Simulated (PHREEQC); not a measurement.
Part of a PHREEQC output (ion-association model, phreeqc.dat) (species under 1e-09 mol/kgw left out):

```
Initial solution 1.

-----------------------------Solution composition------------------------------

	Elements           Molality       Moles

	Mn(2)             5.300e-03   5.300e-03
	Na                4.600e-03   4.600e-03
	S(6)              6.260e-02   6.260e-02

----------------------------Description of solution----------------------------

                                       pH  =   1.240      Charge balance
                                       pe  =   4.000
    Specific Conductance (µS/cm,  10°C)  = 16850
                        Density (g/cm³)  =   1.00440
                               Volume (L)  =   1.00211
                        Activity of water  =   0.998
                 Ionic strength (mol/kgw)  =   1.060e-01
                       Mass of water (kg)  =   1.000e+00
                 Total alkalinity (eq/kg)  =  -1.100e-01
                       Temperature (°C)  =  10.00
                  Electrical balance (eq)  =   7.720e-12
 Percent error, 100*(Cat-|An|)/(Cat+|An|)  =   0.00
                               Iterations  =   8
                                  Total H  = 1.111224e+02
                                  Total O  = 5.575662e+01

----------------------------Distribution of species----------------------------

                                               Log       Log       Log    mole V
   Species          Molality    Activity  Molality  Activity     Gamma  cm³/mol

   H+              6.961e-02   5.752e-02    -1.157    -1.240    -0.083      0.00
   H2O             5.551e+01   9.976e-01     1.744    -0.001     0.000     18.02
Mn(2)         5.300e-03
   Mn+2            3.797e-03   1.525e-03    -2.421    -2.817    -0.396    -18.60
   MnSO4           1.503e-03   1.540e-03    -2.823    -2.812     0.011     30.96
Na            4.600e-03
   Na+             4.446e-03   3.496e-03    -2.352    -2.456    -0.104     -2.05
   NaSO4-          1.542e-04   1.217e-04    -3.812    -3.915    -0.103     16.46
S(6)          6.260e-02
   HSO4-           4.039e-02   3.161e-02    -1.394    -1.500    -0.106     39.13
   SO4-2           2.055e-02   7.675e-03    -1.687    -2.115    -0.428     12.70
   MnSO4           1.503e-03   1.540e-03    -2.823    -2.812     0.011     30.96
   NaSO4-          1.542e-04   1.217e-04    -3.812    -3.915    -0.103     16.46

------------------------------Saturation indices-------------------------------

  Phase               SI** log IAP   log K(283 K,   1 atm)

  H2(g)           -10.51    -13.56   -3.05  H2
  H2O(g)           -1.91     -0.00    1.91  H2O
  Hausmannite     -55.47      9.47   64.94  Mn3O4
  Manganite       -20.44      4.90   25.34  MnOOH
  O2(g)           -67.59    -70.36   -2.77  O2
  Pyrochroite     -15.54     -0.34   15.20  Mn(OH)2
  Pyrolusite      -33.77     10.14   43.91  MnO2:H2O

**For a gas, SI = log10(fugacity). Fugacity = pressure * phi / 1 atm.
  For ideal gases, phi = 1.
```

Task: What share of the Mn does its main species hold, and what mean charge does dissolved Mn carry?

Result: Mn+2 holds 72 % of the Mn; over all its species the charge per Mn is 1.43.

This is a speciation only: nothing precipitates in the calculation. Complexes and solids missing from the database can't appear. At this temperature some constants are extrapolated from 25 °C, and those without enthalpy data are left unchanged. Rows of some solids may be left out of the saturation table. The pe isn't typed and stays at its default of 4, so the indices of metals, sulfur and redox gases mean little. Solids whose constants lack an enthalpy keep their 25 °C log K in the table.
